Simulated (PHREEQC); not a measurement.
Model water analysis in mg/L, 87 °C, pH 3.7, pe 12.5:

| constituent | mg/L |
|---|---|
| Na | 671 |
| K | 406 |
| Ca | 90.5 |
| Mg | 20.2 |
| Cl | 599 |
| S(6) as SO4 | 1370 |
| Li | 2.89 |
| Ba | 2.75 |
| Pb | 3.03 |
| Zn | 28.9 |

Valence states are taken as typed.

All values are PHREEQC results (ion-association model, wateq4f.dat), not measurements.

No solid was allowed to form.

### Question
Predict the ionic strength, charge-balance error.

### Answer
ionic strength 0.0543 mol/kgw; charge-balance error 3.0 %.

### Question
In which forms is Zn present?

### Answer
Zn+2 53 %, ZnSO4 34 %, ZnCl+ 10.0 %, Zn(SO4)2-2 2.1 % of the Zn.

The solution is supersaturated, for example in Barite, so a real one may precipitate; this is no full list. Constants without temperature data keep their 25 °C values here.
